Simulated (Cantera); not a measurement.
A perfectly stirred reactor is fed with CH₄ : O₂ : N₂ : H₂O : H₂ = 1 : 1.54 : 5.78 : 2.5 : 0.18 (molar parts), equivalence ratio 1.4, at 1700000 Pa; it is adiabatic with a 525 K inlet, and is followed from long to short residence time, starting on the burning branch (τ in s: 0.075, 0.035, 0.016, 0.0076, 0.0036, 0.0017, 0.00078, 0.00036, 0.00017, 7.9e-05, 3.7e-05, 1.7e-05).

Cantera simulation using GRI-Mech 3.0 (53 species, 325 reactions); the numbers are that mechanism's predictions, not measurements. The pressure lies above the range GRI-Mech 3.0 was tuned for (to about 10 atm).

x: mole fraction; the columns are a selection and need not sum to one.

```json
[
 {"τ (s)": "0.075", "T (K)": "1835", "x CH₄": "0.00310", "x O₂": "0.000187", "x H₂O": "0.354", "x H₂O₂": "1.63e-8", "x CH₂": "2.56e-8", "x O": "?", "x CH₂CO": "2.60e-6"},
 {"τ (s)": "0.035", "T (K)": "1840", "x CH₄": "0.00425", "x O₂": "0.000377", "x H₂O": "0.357", "x H₂O₂": "3.34e-8", "x CH₂": "4.94e-8", "x O": "?", "x CH₂CO": "5.62e-6"},
 {"τ (s)": "0.016", "T (K)": "1842", "x CH₄": "0.00548", "x O₂": "0.000762", "x H₂O": "0.360", "x H₂O₂": "7.01e-8", "x CH₂": "9.46e-8", "x O": "?", "x CH₂CO": "1.16e-5"},
 {"τ (s)": "0.0076", "T (K)": "1840", "x CH₄": "0.00660", "x O₂": "0.00146", "x H₂O": "0.363", "x H₂O₂": "1.44e-7", "x CH₂": "1.70e-7", "x O": "?", "x CH₂CO": "2.23e-5"},
 {"τ (s)": "0.0036", "T (K)": "1830", "x CH₄": "0.00763", "x O₂": "0.00271", "x H₂O": "0.365", "x H₂O₂": "3.02e-7", "x CH₂": "2.89e-7", "x O": "?", "x CH₂CO": "4.24e-5"},
 {"τ (s)": "0.0017", "T (K)": "1809", "x CH₄": "0.00862", "x O₂": "0.00492", "x H₂O": "0.365", "x H₂O₂": "6.61e-7", "x CH₂": "4.54e-7", "x O": "?", "x CH₂CO": "8.03e-5"},
 {"τ (s)": "0.00078", "T (K)": "1763", "x CH₄": "0.0101", "x O₂": "0.00929", "x H₂O": "0.364", "x H₂O₂": "1.60e-6", "x CH₂": "6.07e-7", "x O": "?", "x CH₂CO": "0.000160"},
 {"τ (s)": "0.00036", "T (K)": "525", "x CH₄": "0.0909", "x O₂": "0.140", "x H₂O": "0.227", "x H₂O₂": "<1e-12", "x CH₂": "<1e-12", "x O": "<1e-12", "x CH₂CO": "<1e-12"},
 {"τ (s)": "0.00017", "T (K)": "525", "x CH₄": "0.0909", "x O₂": "0.140", "x H₂O": "0.227", "x H₂O₂": "<1e-12", "x CH₂": "<1e-12", "x O": "<1e-12", "x CH₂CO": "<1e-12"},
 {"τ (s)": "7.9e-5", "T (K)": "525", "x CH₄": "0.0909", "x O₂": "0.140", "x H₂O": "0.227", "x H₂O₂": "<1e-12", "x CH₂": "<1e-12", "x O": "<1e-12", "x CH₂CO": "<1e-12"},
 {"τ (s)": "3.7e-5", "T (K)": "525", "x CH₄": "0.0909", "x O₂": "0.140", "x H₂O": "0.227", "x H₂O₂": "<1e-12", "x CH₂": "<1e-12", "x O": "<1e-12", "x CH₂CO": "<1e-12"},
 {"τ (s)": "1.7e-5", "T (K)": "525", "x CH₄": "0.0909", "x O₂": "0.140", "x H₂O": "0.227", "x H₂O₂": "<1e-12", "x CH₂": "<1e-12", "x O": "<1e-12", "x CH₂CO": "<1e-12"}
]
```

**Question.** What belongs in the gaps?

**Answer.** 
- 0.075, x O: 2.82e-8
- 0.035, x O: 5.34e-8
- 0.016, x O: 1.06e-7
- 0.0076, x O: 2.06e-7
- 0.0036, x O: 4.05e-7
- 0.0017, x O: 8.04e-7
- 0.00078, x O: 1.64e-6
